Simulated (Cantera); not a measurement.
A closed system holds: 1 mol SiO2, 2.3 mol MgO, 12 mol H2.

Method: chemical equilibrium by Gibbs-energy minimisation in Cantera with the NASA 1993 tables (ideal gas, pure condensed phases). Candidate condensed phases: H2O, Mg, MgO, Mg(OH)2, MgSiO3, Mg2SiO4, Si, SiO2; 24 gas species. Mutual solubility and eutectic melting of coexisting phases are not modelled. Condensed phases not in the tables: alloys, solid solutions and most ternary compounds. Kinetics and transport are ignored.

### Question
What condenses at these points (T in K, P in Pa): (2350, 1000000); (2350, 150000); (2300, 10); (2050, 22000); (2550, 150000)?

### Answer
| T (K) | P in Pa | condensed phases | Si condensed (%) |
|---|---|---|---|
| 2350 | 1000000 | MgO + Mg2SiO4 | 97.2 |
| 2350 | 150000 | MgO + Mg2SiO4 | 92.8 |
| 2300 | 10 | gas only | 0.0 |
| 2050 | 22000 | MgO + Mg2SiO4 | 98.0 |
| 2550 | 150000 | Mg2SiO4 | 78.4 |
